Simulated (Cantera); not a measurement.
Cantera run, input and output.

```python
import numpy as np
import cantera as ct

gas = ct.Solution("gri30.yaml")


def delay(T, t_max=10):
    gas.TPX = T, 130000, {'C2H4': 1, 'O2': 4.84, 'N2': 18.2}
    reactor = ct.IdealGasConstPressureReactor(gas, clone=False)
    net = ct.ReactorNet([reactor])
    net.rtol, net.atol = 1e-8, 1e-16
    while net.time < t_max:
        t_old, T_old = net.time, reactor.T
        net.step()
        if reactor.T > T + 400:  # ignition: a rise of 400 K
            return t_old + (T + 400 - T_old) / (reactor.T - T_old) * (net.time - t_old)
    return np.nan


taus = []
for T in [1275, 1350, 1425, 1500, 1575, 1650, 1725, 1800]:
    taus.append(delay(T))
    print(f"T0 = {T:6g} K   tau = {taus[-1]:.4e} s")
```

It prints:

```
T0 =   1275 K   tau = 1.2310e-04 s
T0 =   1350 K   tau = 6.6772e-05 s
T0 =   1425 K   tau = 4.3091e-05 s
T0 =   1500 K   tau = 3.0398e-05 s
T0 =   1575 K   tau = 2.2655e-05 s
T0 =   1650 K   tau = 1.7531e-05 s
T0 =   1725 K   tau = 1.3943e-05 s
T0 =   1800 K   tau = 1.1320e-05 s
```

Model: GRI-Mech 3.0 (53 species, 325 reactions), integrated in Cantera. GRI-Mech 3.0 was tuned for natural gas; its chemistry of ethylene as a main component is partial and can be far from experiment. Where the delays flatten at high temperature, the 400 K rule measures the pace of heat release, not the induction time.
